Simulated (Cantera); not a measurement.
A Cantera script and what it prints.

```python
import numpy as np
import cantera as ct

gas_names = """
    Br Br2 N N2 Si SiBr SiBr2 SiBr3 SiBr4 SiN Si2 Si2N Si3
""".split()
cond_names = """
    Br2(cr) Br2(L) Si(cr) Si(L) Si3N4(a)
""".split()


# ... load() reads the species with a 1 bar reference pressure and builds the phases ...
atoms = {
    'Si': {'Si': 1},
    'Br2': {'Br': 2},
    'N2': {'N': 2},
}
top_T = {'Si3N4(a)': 2400}  # K; cautious upper limits of use, not melting points


# ... equilibrate(T, P, feed) seeds the gas with the atoms and calls Mixture.equilibrate('TP', solver="vcs", rtol=1e-11, max_steps=5000) ...
results = []
feed = {'Si': 1, 'Br2': 3.8, 'N2': 0.22}  # mol
P = 310  # Pa
for T in [1348, 1373, 1398, 1423, 1448, 1473, 1498, 1523, 1548]:
    mix = equilibrate(T, P, feed)
    results.append((T, P, feed, dict(zip(mix.species_names, mix.species_moles))))

top = {s: max(r[3][s] / sum(r[3][g] for g in gas_names) for r in results) for s in gas_names}
cols = sorted((s for s in top if top[s] > 1e-05), key=lambda s: -top[s])[:7]
seen = [c for c in cond_names if any(r[3].get(c, 0) > 1e-12 for r in results)]
print("log10 of partial pressures in bar; condensed amounts in mol")
print(f"{'T/K':>10s}" + "".join(f"{s[:9]:>10s}" for s in cols + seen))
for T, P, feed, n in results:
    ng = sum(n[g] for g in gas_names)
    print(f"{T:10.4g}" + "".join(f"{np.log10(max(n[s] / ng * P / 1e5, 1e-99)):10.3f}" for s in cols)
          + "".join(f"{n.get(c, 0):10.4g}" for c in seen))
```

Output:

```
log10 of partial pressures in bar; condensed amounts in mol
       T/K        Br     SiBr4       Br2     SiBr2        N2     SiBr3
      1348    -2.702    -3.159    -3.577    -6.278    -3.814    -5.483
      1373    -2.686    -3.169    -3.685    -5.910    -3.822    -5.281
      1398    -2.674    -3.179    -3.795    -5.550    -3.829    -5.084
      1423    -2.664    -3.191    -3.906    -5.200    -3.836    -4.894
      1448    -2.656    -3.207    -4.015    -4.865    -3.842    -4.714
      1473    -2.649    -3.233    -4.123    -4.550    -3.851    -4.550
      1498    -2.642    -3.275    -4.227    -4.262    -3.862    -4.408
      1523    -2.635    -3.342    -4.326    -4.012    -3.878    -4.299
      1548    -2.627    -3.444    -4.420    -3.809    -3.898    -4.230
```

Equilibrium computed with Cantera from the NASA thermochemical tables; the gas is ideal and each condensed phase is pure. The tables' values for SiBr3 are old estimates; treat these amounts as uncertain.
